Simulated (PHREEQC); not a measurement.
**Brine: speciation**

A solution holds 0.81 mol/kgw MgSO4, 4.3 mol/kgw KCl and 1.3 mol/kgw MgCl2, at 25 °C. Closed to the air; pH follows from the charge balance.

Model: Pitzer model, pitzer.dat, run in PHREEQC.

Task: Give the saturation index SI = log(IAP/K) of Carnallite (KMgCl3:6H2O), Kainite (KMgClSO4:3H2O), MgCl2_4H2O (MgCl2:4H2O), Kieserite (MgSO4:H2O), Sylvite (KCl), Leonite (K2Mg(SO4)2:4H2O), Epsomite (MgSO4:7H2O), before anything precipitates. Which could form?

Result: Carnallite -1.45; Kainite -0.26; MgCl2_4H2O -4.99; Kieserite -1.17; Sylvite +0.39; Leonite +0.77; Epsomite -0.52. Supersaturated: Sylvite, Leonite.
